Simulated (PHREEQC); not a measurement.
PHREEQC input (ion-association model, phreeqc.dat):

```
SOLUTION 1
  temp 50
  units mol/kgw
  pH 7 charge
  F 0.006484
  Na 8.4e-05
END
```

Output:

```
Initial solution 1.

-----------------------------Solution composition------------------------------

	Elements           Molality       Moles

	F                 6.484e-03   6.484e-03
	Na                8.400e-05   8.400e-05

----------------------------Description of solution----------------------------

                                       pH  =   2.852      Charge balance
                                       pe  =   4.000
    Specific Conductance (µS/cm,  50°C)  = 947
                        Density (g/cm³)  =   0.98810
                               Volume (L)  =   1.01218
                        Activity of water  =   1.000
                 Ionic strength (mol/kgw)  =   1.552e-03
                       Mass of water (kg)  =   1.000e+00
                 Total alkalinity (eq/kg)  =  -6.400e-03
                       Temperature (°C)  =  50.00
                  Electrical balance (eq)  =   2.423e-13
 Percent error, 100*(Cat-|An|)/(Cat+|An|)  =   0.00
                               Iterations  =   7
                                  Total H  = 1.110188e+02
                                  Total O  = 5.550622e+01

----------------------------Distribution of species----------------------------

                                               Log       Log       Log    mole V
   Species          Molality    Activity  Molality  Activity     Gamma  cm³/mol

   H+              1.468e-03   1.406e-03    -2.833    -2.852    -0.019      0.00
   OH-             4.078e-11   3.893e-11   -10.390   -10.410    -0.020     -3.79
   H2O             5.551e+01   9.999e-01     1.744    -0.000     0.000     18.23
F             6.484e-03
   HF              4.900e-03   4.901e-03    -2.310    -2.310     0.000     13.33
   F-              1.520e-03   1.451e-03    -2.818    -2.838    -0.020     -1.50
   HF2-            3.230e-05   3.084e-05    -4.491    -4.511    -0.020     22.63
   NaF             6.692e-08   6.694e-08    -7.174    -7.174     0.000      7.96
H(0)          2.223e-17
   H2              1.111e-17   1.112e-17   -16.954   -16.954     0.000     28.59
Na            8.400e-05
   Na+             8.393e-05   8.018e-05    -4.076    -4.096    -0.020     -0.51
   NaF             6.692e-08   6.694e-08    -7.174    -7.174     0.000      7.96
   NaOH            3.121e-25   3.122e-25   -24.506   -24.506     0.000     (0)
O(0)          0.000e+00
   O2              0.000e+00   0.000e+00   -51.028   -51.028     0.000     31.92

------------------------------Saturation indices-------------------------------

  Phase               SI** log IAP   log K(323 K,   1 atm)

  H2(g)           -13.82    -16.95   -3.14  H2
  H2O(g)           -0.92     -0.00    0.92  H2O
  O2(g)           -48.00    -51.03   -3.03  O2

**For a gas, SI = log10(fugacity). Fugacity = pressure * phi / 1 atm.
  For ideal gases, phi = 1.
```

No solid was allowed to form. At this temperature some constants are extrapolated from 25 °C, and those without enthalpy data are left unchanged. Rows of some solids may be left out of the saturation table. The pe isn't typed and stays at its default of 4, so the indices of metals, sulfur and redox gases mean little. Solids whose constants lack an enthalpy keep their 25 °C log K in the table.
